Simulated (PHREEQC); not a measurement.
Part of a PHREEQC output (ion-association model, phreeqc.dat) (species under 1e-09 mol/kgw left out):

```
Initial solution 1.

-----------------------------Solution composition------------------------------

	Elements           Molality       Moles

	B                 8.800e-04   8.800e-04
	Cl                1.107e-01   1.107e-01
	Cu(2)             5.500e-02   5.500e-02
	F                 3.520e-03   3.520e-03
	Fe(3)             2.400e-04   2.400e-04

----------------------------Description of solution----------------------------

                                       pH  =   2.838      Charge balance
                                       pe  =   4.000
    Specific Conductance (µS/cm,  30°C)  = 11621
                        Density (g/cm³)  =   1.00243
                               Volume (L)  =   1.00511
                        Activity of water  =   0.997
                 Ionic strength (mol/kgw)  =   1.538e-01
                       Mass of water (kg)  =   1.000e+00
                 Total alkalinity (eq/kg)  =  -4.000e-03
                       Temperature (°C)  =  30.00
                  Electrical balance (eq)  =   5.229e-16
 Percent error, 100*(Cat-|An|)/(Cat+|An|)  =   0.00
                               Iterations  =  13
                                  Total H  = 1.110180e+02
                                  Total O  = 5.550855e+01

----------------------------Distribution of species----------------------------

                                               Log       Log       Log    mole V
   Species          Molality    Activity  Molality  Activity     Gamma  cm³/mol

   H+              1.799e-03   1.451e-03    -2.745    -2.838    -0.093      0.00
   H2O             5.551e+01   9.972e-01     1.744    -0.001     0.000     18.09
B             8.800e-04
   H3BO3           7.522e-04   7.794e-04    -3.124    -3.108     0.015     39.59
   BF4-            8.022e-05   6.069e-05    -4.096    -4.217    -0.121     (0)
   BF2(OH)2-       2.499e-05   1.891e-05    -4.602    -4.723    -0.121     (0)
   BF3OH-          2.228e-05   1.686e-05    -4.652    -4.773    -0.121     (0)
   BF(OH)3-        2.639e-07   1.997e-07    -6.579    -6.700    -0.121     (0)
Cl            1.107e-01
   Cl-             1.043e-01   7.647e-02    -0.982    -1.117    -0.135     18.54
   CuCl+           6.055e-03   4.457e-03    -2.218    -2.351    -0.133     -0.13
   CuCl2           1.863e-04   1.930e-04    -3.730    -3.714     0.015     36.41
   CuCl3-          7.763e-08   5.715e-08    -7.110    -7.243    -0.133     (0)
   FeCl+2          3.101e-08   1.003e-08    -7.508    -7.999    -0.490     (0)
   FeCl2+          3.886e-09   2.930e-09    -8.411    -8.533    -0.123     (0)
Cu(2)         5.500e-02
   Cu+2            4.850e-02   1.702e-02    -1.314    -1.769    -0.455    -25.86
   CuCl+           6.055e-03   4.457e-03    -2.218    -2.351    -0.133     -0.13
   CuF+            2.618e-04   1.980e-04    -3.582    -3.703    -0.121     (0)
   CuCl2           1.863e-04   1.930e-04    -3.730    -3.714     0.015     36.41
   CuOH+           1.589e-07   1.170e-07    -6.799    -6.932    -0.133     (0)
   CuCl3-          7.763e-08   5.715e-08    -7.110    -7.243    -0.133     (0)
   Cu2(OH)2+2      2.978e-08   9.753e-09    -7.526    -8.011    -0.485     (0)
F             3.520e-03
   HF              1.406e-03   1.457e-03    -2.852    -2.837     0.015     12.71
   F-              8.417e-04   6.112e-04    -3.075    -3.214    -0.139     -0.93
   CuF+            2.618e-04   1.980e-04    -3.582    -3.703    -0.121     (0)
   FeF2+           1.327e-04   1.001e-04    -3.877    -4.000    -0.123     (0)
   FeF3            9.515e-05   9.858e-05    -4.022    -4.006     0.015     (0)
   BF4-            8.022e-05   6.069e-05    -4.096    -4.217    -0.121     (0)
   BF2(OH)2-       2.499e-05   1.891e-05    -4.602    -4.723    -0.121     (0)
   BF3OH-          2.228e-05   1.686e-05    -4.652    -4.773    -0.121     (0)
   FeF+2           1.200e-05   3.879e-06    -4.921    -5.411    -0.490     (0)
   HF2-            4.681e-06   3.541e-06    -5.330    -5.451    -0.121     22.61
   BF(OH)3-        2.639e-07   1.997e-07    -6.579    -6.700    -0.121     (0)
Fe(3)         2.400e-04
   FeF2+           1.327e-04   1.001e-04    -3.877    -4.000    -0.123     (0)
   FeF3            9.515e-05   9.858e-05    -4.022    -4.006     0.015     (0)
   FeF+2           1.200e-05   3.879e-06    -4.921    -5.411    -0.490     (0)
   FeOH+2          6.809e-08   2.201e-08    -7.167    -7.657    -0.490     (0)
   FeCl+2          3.101e-08   1.003e-08    -7.508    -7.999    -0.490     (0)
   Fe+3            2.569e-08   3.714e-09    -7.590    -8.430    -0.840     (0)
   Fe(OH)2+        7.935e-09   6.035e-09    -8.100    -8.219    -0.119     (0)
   FeCl2+          3.886e-09   2.930e-09    -8.411    -8.533    -0.123     (0)

------------------------------Saturation indices-------------------------------

  Phase               SI** log IAP   log K(303 K,   1 atm)

  Fe(OH)3(a)       -4.81      0.08    4.89  Fe(OH)3
  Goethite          1.26      0.08   -1.18  FeOOH
  H2(g)           -13.74    -16.85   -3.11  H2
  H2O(g)           -1.38     -0.00    1.38  H2O
  Hematite          4.55      0.17   -4.38  Fe2O3
  O2(g)           -54.17    -57.10   -2.93  O2

**For a gas, SI = log10(fugacity). Fugacity = pressure * phi / 1 atm.
  For ideal gases, phi = 1.
```

### Question
What share of the Cl does its main species hold, and what mean charge does dissolved Cl carry?

### Answer
Cl- holds 94 % of the Cl; over all its species the charge per Cl is -0.89.

This is a speciation only: nothing precipitates in the calculation. The solution is supersaturated, for example in Hematite (slow to form), Goethite (slow to form), so a real one may precipitate; this is no full list. Real BF4- forms and hydrolyses slowly; the run takes it at equilibrium. Fluoro complexes past AlF4- and FeF3 are missing from the database. Rows of some solids may be left out of the saturation table. The pe isn't typed and stays at its default of 4, so the indices of metals, sulfur and redox gases mean little. The printed conductance leaves out ions that have no diffusion coefficient in the database.
